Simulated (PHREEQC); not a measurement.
PHREEQC input (ion-association model, phreeqc.dat):

```
SOLUTION 1
  temp 25
  units mmol/kgw
  pH 7 charge
  Cl 12.4
  Cu(2) 6.2
  S(6) 38
  B 1.4
END
```

Output (species under 1e-12 mol/kgw left out):

```
Initial solution 1.

-----------------------------Solution composition------------------------------

	Elements           Molality       Moles

	B                 1.400e-03   1.400e-03
	Cl                1.240e-02   1.240e-02
	Cu(2)             6.200e-03   6.200e-03
	S(6)              3.800e-02   3.800e-02

----------------------------Description of solution----------------------------

                                       pH  =   1.367      Charge balance
                                       pe  =   4.000
    Specific Conductance (µS/cm,  25°C)  = 18769
                        Density (g/cm³)  =   1.00031
                               Volume (L)  =   1.00433
                        Activity of water  =   0.998
                 Ionic strength (mol/kgw)  =   7.604e-02
                       Mass of water (kg)  =   1.000e+00
                 Total alkalinity (eq/kg)  =  -7.600e-02
                       Temperature (°C)  =  25.00
                  Electrical balance (eq)  =  -7.552e-11
 Percent error, 100*(Cat-|An|)/(Cat+|An|)  =  -0.00
                               Iterations  =   8
                                  Total H  = 1.110926e+02
                                  Total O  = 5.566242e+01

----------------------------Distribution of species----------------------------

                                               Log       Log       Log    mole V
   Species          Molality    Activity  Molality  Activity     Gamma  cm³/mol

   H+              5.134e-02   4.295e-02    -1.290    -1.367    -0.077      0.00
   H2O             5.551e+01   9.982e-01     1.744    -0.001     0.000     18.07
B             1.400e-03
   H3BO3           1.400e-03   1.425e-03    -2.854    -2.846     0.008     39.23
   H2BO3-          2.395e-11   1.909e-11   -10.621   -10.719    -0.099     (0)
Cl            1.240e-02
   Cl-             1.234e-02   9.698e-03    -1.909    -2.013    -0.105     18.30
   CuCl+           6.235e-05   4.916e-05    -4.205    -4.308    -0.103      0.90
   CuCl2           2.516e-07   2.560e-07    -6.599    -6.592     0.008     31.02
   CuCl3-          1.117e-11   8.809e-12   -10.952   -11.055    -0.103     (0)
Cu(2)         6.200e-03
   Cu+2            4.359e-03   1.883e-03    -2.361    -2.725    -0.364    -26.02
   CuSO4           1.778e-03   1.810e-03    -2.750    -2.742     0.008     13.09
   CuCl+           6.235e-05   4.916e-05    -4.205    -4.308    -0.103      0.90
   CuCl2           2.516e-07   2.560e-07    -6.599    -6.592     0.008     31.02
   CuOH+           5.551e-10   4.377e-10    -9.256    -9.359    -0.103     (0)
   CuCl3-          1.117e-11   8.809e-12   -10.952   -11.055    -0.103     (0)
S(6)          3.800e-02
   HSO4-           2.466e-02   1.965e-02    -1.608    -1.707    -0.099     40.50
   SO4-2           1.156e-02   4.706e-03    -1.937    -2.327    -0.390     15.43
   CuSO4           1.778e-03   1.810e-03    -2.750    -2.742     0.008     13.09

------------------------------Saturation indices-------------------------------

  Phase               SI** log IAP   log K(298 K,   1 atm)

  H2(g)           -10.78    -13.88   -3.10  H2
  H2O(g)           -1.50     -0.00    1.50  H2O
  O2(g)           -61.72    -64.61   -2.89  O2

**For a gas, SI = log10(fugacity). Fugacity = pressure * phi / 1 atm.
  For ideal gases, phi = 1.
```

No solid was allowed to form. Rows of some solids may be left out of the saturation table. The pe isn't typed and stays at its default of 4, so the indices of metals, sulfur and redox gases mean little.
